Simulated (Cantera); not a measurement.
Charge: 1 mol acetone, 1.4 mol H2O, 21 mol N2, held at 2750 K and 0.0133 bar.

These are equilibrium values from Cantera (NASA tables, ideal gas, pure condensed phases), not measurements of a reactor. Candidate condensed phases: C, C6H6, C7H8, C8H18, H2O; 136 gas species. The feed counts by its element totals alone. Equilibrium is a limit: real reactors are often held back by kinetics, nucleation or transport.

Base state: N2 0.689, H 0.149, CO 0.0797, H2 0.0634, HCN 0.0134, CN 0.00250, HNC 0.00203, C2H2 (acetylene) 0.000468 (mole fractions); condensed: gas only.

### Question
What changes in the equilibrium state with this change: N2 from 21 to 0.85 mol?

### Answer
| species | before | after |
|---|---|---|
| H | 0.149 | 0.324 |
| H2 | 0.0634 | 0.298 |
| CO | 0.0797 | 0.262 |
| N2 | 0.689 | 0.0808 |
| HCN | 0.0134 | 0.0194 |
| C4H2 | 1.44e-6 | 9.82e-5 |
| C5 | 3.58e-7 | 1.01e-5 |
| C2H2 (acetylene) | 0.000468 | 0.00839 |
| C(graphite), mol | 0 | 0.162 |
